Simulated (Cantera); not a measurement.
Feed: 1 mol CH3OH, 0.078 mol NH3, at 370000 Pa.

These are equilibrium values from Cantera (NASA tables, ideal gas, pure condensed phases), not measurements of a reactor. Candidate condensed phases: C, C6H6, C7H8, C8H18, H2O; 136 gas species. Equilibrium is a limit: real reactors are often held back by kinetics, nucleation or transport. All values below are at 1627 °C.

Base state: H2 0.670, CO 0.316, N2 0.0122, H2O 0.000503, H 0.000338, CH4 0.000259, HCN 0.000245, CO2 5.65e-5 (mole fractions); condensed: gas only.

**Question.** What changes in the equilibrium state with this change: CH3OH replaced by C3H8?

**Answer.** 
| species | before | after |
|---|---|---|
| H2 | 0.670 | 0.987 |
| N2 | 0.0122 | 0.00892 |
| CH4 | 0.000259 | 0.00203 |
| CO | 0.316 | 0 |
| H2O | 0.000503 | 0 |
| CO2 | 5.65e-5 | 0 |
| C2H4 | 5.95e-7 | 1.67e-5 |
| C2H2 (acetylene) | 1.98e-5 | 0.000377 |
| C(graphite), mol | 0 | 2.98 |
